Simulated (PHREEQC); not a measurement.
PHREEQC input (ion-association model, wateq4f.dat):

```
SOLUTION 1
  temp 10
  units mol/kgw
  pH 7 charge
  N(5) 0.062
  Pb 0.031
  Br 0.00036
  K 0.00036
END
```

Output (species under 1e-12 mol/kgw left out):

```
Initial solution 1.

-----------------------------Solution composition------------------------------

	Elements           Molality       Moles

	Br                3.600e-04   3.600e-04
	K                 3.600e-04   3.600e-04
	N(5)              6.200e-02   6.200e-02
	Pb                3.100e-02   3.100e-02

----------------------------Description of solution----------------------------

                                       pH  =   4.676      Charge balance
                                       pe  =   4.000
                        Activity of water  =   0.999
                 Ionic strength (mol/kgw)  =   7.817e-02
                       Mass of water (kg)  =   1.000e+00
                 Total alkalinity (eq/kg)  =  -7.946e-15
                       Temperature (°C)  =  10.00
                  Electrical balance (eq)  =  -6.233e-14
 Percent error, 100*(Cat-|An|)/(Cat+|An|)  =  -0.00
                               Iterations  =   8
                                  Total H  = 1.110125e+02
                                  Total O  = 5.569224e+01

----------------------------Distribution of species----------------------------

                                               Log       Log       Log    mole V
   Species          Molality    Activity  Molality  Activity     Gamma  cm³/mol

   H+              2.514e-05   2.108e-05    -4.600    -4.676    -0.076      0.00
   OH-             1.766e-10   1.385e-10    -9.753    -9.858    -0.106     (0)
   H2O             5.551e+01   9.985e-01     1.744    -0.001     0.000     18.02
Br            3.600e-04
   Br-             2.509e-04   2.006e-04    -3.601    -3.698    -0.097     (0)
   PbBr+           1.091e-04   8.723e-05    -3.962    -4.059    -0.097     (0)
   PbBr2           1.040e-08   1.059e-08    -7.983    -7.975     0.008     (0)
K             3.600e-04
   K+              3.600e-04   2.831e-04    -3.444    -3.548    -0.104     (0)
N(5)          6.200e-02
   NO3-            5.451e-02   4.238e-02    -1.264    -1.373    -0.109     (0)
   PbNO3+          7.489e-03   5.988e-03    -2.126    -2.223    -0.097     (0)
Pb            3.100e-02
   Pb+2            2.336e-02   9.552e-03    -1.631    -2.020    -0.388     (0)
   PbNO3+          7.489e-03   5.988e-03    -2.126    -2.223    -0.097     (0)
   PbBr+           1.091e-04   8.723e-05    -3.962    -4.059    -0.097     (0)
   Pb2OH+3         1.411e-05   1.886e-06    -4.850    -5.724    -0.874     (0)
   PbOH+           1.103e-05   8.821e-06    -4.957    -5.054    -0.097     (0)
   PbBr2           1.040e-08   1.059e-08    -7.983    -7.975     0.008     (0)
   Pb(OH)2         1.596e-10   1.625e-10    -9.797    -9.789     0.008     (0)
   Pb3(OH)4+2      1.322e-12   5.407e-13   -11.879   -12.267    -0.388     (0)

------------------------------Saturation indices-------------------------------

  Phase               SI** log IAP   log K(283 K,   1 atm)

  H2(g)           -17.35    -20.43   -3.08  H2
  H2O(g)           -1.92     -0.00    1.92  H2O
  Litharge         -6.02      7.33   13.36  PbO
  Massicot         -6.23      7.33   13.56  PbO
  Minium          -38.33     39.35   77.68  Pb3O4
  O2(g)           -53.85    -56.61   -2.77  O2
  Pb(OH)2          -1.36      7.33    8.69  Pb(OH)2
  Pb2O(OH)2       -11.54     14.66   26.20  PbO:Pb(OH)2
  Pb2O3           -29.03     32.01   61.04  Pb2O3
  PbMetal         -14.27    -10.02    4.25  Pb
  PbO:0.3H2O       -5.65      7.33   12.98  PbO:0.33H2O
  Plattnerite     -27.36     24.68   52.05  PbO2

**For a gas, SI = log10(fugacity). Fugacity = pressure * phi / 1 atm.
  For ideal gases, phi = 1.
```

No solid was allowed to form. Species that the database lacks are ignored. At this temperature some constants are extrapolated from 25 °C, and those without enthalpy data are left unchanged. Rows of some solids may be left out of the saturation table. The pe isn't typed and stays at its default of 4, so the indices of metals, sulfur and redox gases mean little. Solids whose constants lack an enthalpy keep their 25 °C log K in the table.
